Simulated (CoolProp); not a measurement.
A single-stage vapour-compression cycle with R1234yf: evaporating at 219.15 K (dew point), condensing at 239.15 K (bubble point), superheat 0 K, subcooling 0 K, compressor efficiency 0.85, no pressure losses. Each further row changes one setting.

The numbers come from the reference Helmholtz-energy equation of state, Lemmon 2022 in CoolProp.

```tsv
case	cooling COP	pressure ratio	discharge temperature (K)	refrigerating effect (kJ/kg)	volumetric capacity (kJ/m³)
as stated	8.65	2.77	246.6	170	323
evaporating temperature 224.15 K	12.0	2.10	244.3	173	426
condensing temperature 234.15 K	11.8	2.19	240.1	176	335
subcooling 5 K	8.96	2.77	246.6	176	335
superheat 10 K	8.62	2.77	256.8	177	322
compressor efficiency 0.75	7.63	2.77	249.8	170	323
```
